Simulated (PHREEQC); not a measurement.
Part of a PHREEQC output (ion-association model, phreeqc.dat) (species under 1e-09 mol/kgw left out):

```
Initial solution 1.

-----------------------------Solution composition------------------------------

	Elements           Molality       Moles

	F                 8.250e-02   8.250e-02
	N(-3)             9.500e-03   9.500e-03
	Si                3.600e-07   3.600e-07

----------------------------Description of solution----------------------------

                                       pH  =   2.808      Charge balance
                                       pe  =   4.000
    Specific Conductance (µS/cm,  92°C)  = 4771
                        Density (g/cm³)  =   0.96462
                               Volume (L)  =   1.03856
                        Activity of water  =   0.998
                 Ionic strength (mol/kgw)  =   1.123e-02
                       Mass of water (kg)  =   1.000e+00
                 Total alkalinity (eq/kg)  =  -7.300e-02
                       Temperature (°C)  =  92.00
                  Electrical balance (eq)  =  -2.740e-17
 Percent error, 100*(Cat-|An|)/(Cat+|An|)  =  -0.00
                               Iterations  =  10
                                  Total H  = 1.111234e+02
                                  Total O  = 5.550622e+01

----------------------------Distribution of species----------------------------

                                               Log       Log       Log    mole V
   Species          Molality    Activity  Molality  Activity     Gamma  cm³/mol

   H+              1.735e-03   1.557e-03    -2.761    -2.808    -0.047      0.00
   H2O             5.551e+01   9.984e-01     1.744    -0.001     0.000     18.69
F             8.250e-02
   HF              6.879e-02   6.897e-02    -1.162    -1.161     0.001     14.05
   F-              8.762e-03   7.714e-03    -2.057    -2.113    -0.055     -3.30
   HF2-            2.472e-03   2.181e-03    -2.607    -2.661    -0.054     22.00
   SiF6-2          3.600e-07   2.213e-07    -6.444    -6.655    -0.211     41.49
N(-3)         9.500e-03
   NH4+            9.500e-03   8.328e-03    -2.022    -2.079    -0.057     17.64
   NH3             1.400e-07   1.404e-07    -6.854    -6.853     0.001     23.88
Si            3.600e-07
   SiF6-2          3.600e-07   2.213e-07    -6.444    -6.655    -0.211     41.49

------------------------------Saturation indices-------------------------------

  Phase               SI** log IAP   log K(365 K,   1 atm)

  Chalcedony       -7.83    -10.74   -2.92  SiO2
  H2(g)           -13.89    -17.00   -3.11  H2
  H2O(g)           -0.13     -0.00    0.13  H2O
  NH3(g)           -7.55     -6.85    0.70  NH3
  O2(g)           -37.61    -40.72   -3.11  O2
  Quartz           -7.57    -10.74   -3.17  SiO2
  SiO2(a)          -8.48    -10.74   -2.26  SiO2

**For a gas, SI = log10(fugacity). Fugacity = pressure * phi / 1 atm.
  For ideal gases, phi = 1.
```

**Question.** What share of the F does its main species hold, and what mean charge does dissolved F carry?

**Answer.** HF holds 83 % of the F; over all its species the charge per F is -0.14.

No solid was allowed to form. At this temperature some constants are extrapolated from 25 °C, and those without enthalpy data are left unchanged. SiF6-2 is the database's only silicon fluoride. Rows of some solids may be left out of the saturation table. The pe isn't typed and stays at its default of 4, so the indices of metals, sulfur and redox gases mean little. The printed conductance leaves out ions that have no diffusion coefficient in the database. Solids whose constants lack an enthalpy keep their 25 °C log K in the table.
